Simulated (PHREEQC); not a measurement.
Sulfide liquor: an equilibrium model

A solution holds 0.069 mol NaHS, 0.057 mol NaCl and 0.0076 mol NaAsO2 per kg of water, at 25 °C. Closed to the air; pH follows from the charge balance.

Equilibrium calculation in PHREEQC: ion-association model, wateq4f.dat.

| Quantity | Value |
|---|---|
| pH | 11.71 |
| ionic strength | 0.140 mol/kgw |
| total alkalinity | 76.6 meq/kg |

```csv
species,molality,activity,log γ
Na+,0.134,0.102,-0.117
Cl-,0.0570,0.0421,-0.131
HS-,0.0490,0.0360,-0.133
OH-,0.00689,0.00507,-0.133
AsS(OH)(HS)-,0.00673,0.00513,-0.118
S-2,0.00657,0.00221,-0.473
H2AsO3-,0.000863,0.000658,-0.117
HAsO3-2,1.97e-6,6.68e-7,-0.470
H3AsO3,1.77e-6,1.83e-6,0.014
H2S,5.99e-7,6.19e-7,0.014
```

No solid was allowed to form. With this much S-2 the pH rests on the database's HS-/S-2 constant; if that pK is higher, the solution is more alkaline. The database's pK near 12.9 for HS-/S-2 is now thought far too low, so its S-2 is overstated. The polysulfide entries of wateq4f.dat were taken out for this run.
